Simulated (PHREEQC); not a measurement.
Part of a PHREEQC output (ion-association model, phreeqc.dat) (species under 1e-09 mol/kgw left out):

```
Initial solution 1.

-----------------------------Solution composition------------------------------

	Elements           Molality       Moles

	Cl                6.711e-02   6.711e-02
	Cu(2)             5.300e-05   5.300e-05
	Mn(2)             2.400e-01   2.400e-01
	Na                6.700e-02   6.700e-02
	S(6)              2.820e-01   2.820e-01

----------------------------Description of solution----------------------------

                                       pH  =   1.827      Charge balance
                                       pe  =   4.000
    Specific Conductance (µS/cm,  50°C)  = 41587
                        Density (g/cm³)  =   1.02612
                               Volume (L)  =   1.01770
                        Activity of water  =   0.991
                 Ionic strength (mol/kgw)  =   5.305e-01
                       Mass of water (kg)  =   1.000e+00
                 Total alkalinity (eq/kg)  =  -8.400e-02
                       Temperature (°C)  =  50.00
                  Electrical balance (eq)  =  -9.992e-16
 Percent error, 100*(Cat-|An|)/(Cat+|An|)  =  -0.00
                               Iterations  =   9
                                  Total H  = 1.110964e+02
                                  Total O  = 5.663422e+01

----------------------------Distribution of species----------------------------

                                               Log       Log       Log    mole V
   Species          Molality    Activity  Molality  Activity     Gamma  cm³/mol

   H+              1.974e-02   1.489e-02    -1.705    -1.827    -0.122      0.00
   H2O             5.551e+01   9.907e-01     1.744    -0.004     0.000     18.23
Cl            6.711e-02
   Cl-             6.063e-02   3.842e-02    -1.217    -1.415    -0.198     19.00
   MnCl+           6.344e-03   4.230e-03    -2.198    -2.374    -0.176      0.94
   MnCl2           6.278e-05   7.093e-05    -4.202    -4.149     0.053     63.32
   CuCl+           3.116e-06   1.976e-06    -5.506    -5.704    -0.198     -2.74
   MnCl3-          1.126e-06   7.506e-07    -5.949    -6.125    -0.176     44.79
   CuCl2           4.631e-08   5.232e-08    -7.334    -7.281     0.053     52.33
Cu(2)         5.300e-05
   Cu+2            2.664e-05   6.177e-06    -4.575    -5.209    -0.635    -25.62
   CuSO4           2.320e-05   2.621e-05    -4.635    -4.581     0.053     15.38
   CuCl+           3.116e-06   1.976e-06    -5.506    -5.704    -0.198     -2.74
   CuCl2           4.631e-08   5.232e-08    -7.334    -7.281     0.053     52.33
Mn(2)         2.400e-01
   MnSO4           1.171e-01   1.323e-01    -0.932    -0.879     0.053     14.41
   Mn+2            1.165e-01   2.702e-02    -0.934    -1.568    -0.635    -16.54
   MnCl+           6.344e-03   4.230e-03    -2.198    -2.374    -0.176      0.94
   MnCl2           6.278e-05   7.093e-05    -4.202    -4.149     0.053     63.32
   MnCl3-          1.126e-06   7.506e-07    -5.949    -6.125    -0.176     44.79
Na            6.700e-02
   Na+             6.054e-02   4.263e-02    -1.218    -1.370    -0.152      0.24
   NaSO4-          6.464e-03   4.383e-03    -2.190    -2.358    -0.169     19.45
S(6)          2.820e-01
   MnSO4           1.171e-01   1.323e-01    -0.932    -0.879     0.053     14.41
   SO4-2           9.420e-02   1.772e-02    -1.026    -1.751    -0.725     19.39
   HSO4-           6.426e-02   4.653e-02    -1.192    -1.332    -0.140     42.02
   NaSO4-          6.464e-03   4.383e-03    -2.190    -2.358    -0.169     19.45
   CuSO4           2.320e-05   2.621e-05    -4.635    -4.581     0.053     15.38

------------------------------Saturation indices-------------------------------

  Phase               SI** log IAP   log K(323 K,   1 atm)

  H2(g)           -11.77    -14.90   -3.14  H2
  H2O(g)           -0.92     -0.00    0.92  H2O
  Halite           -4.37     -2.79    1.59  NaCl
  Hausmannite     -37.43     17.90   55.32  Mn3O4
  Manganite       -17.44      7.90   25.34  MnOOH
  O2(g)           -52.11    -55.14   -3.03  O2
  Pyrochroite     -13.12      2.08   15.20  Mn(OH)2
  Pyrolusite      -23.96     13.73   37.69  MnO2:H2O

**For a gas, SI = log10(fugacity). Fugacity = pressure * phi / 1 atm.
  For ideal gases, phi = 1.
```

Problem. What share of the Cl does its main species hold, and what mean charge does dissolved Cl carry?

Solution. Cl- holds 90 % of the Cl; over all its species the charge per Cl is -0.81.

This is a speciation only: nothing precipitates in the calculation. Complexes and solids missing from the database can't appear. At this temperature some constants are extrapolated from 25 °C, and those without enthalpy data are left unchanged. Rows of some solids may be left out of the saturation table. The pe isn't typed and stays at its default of 4, so the indices of metals, sulfur and redox gases mean little. Solids whose constants lack an enthalpy keep their 25 °C log K in the table.
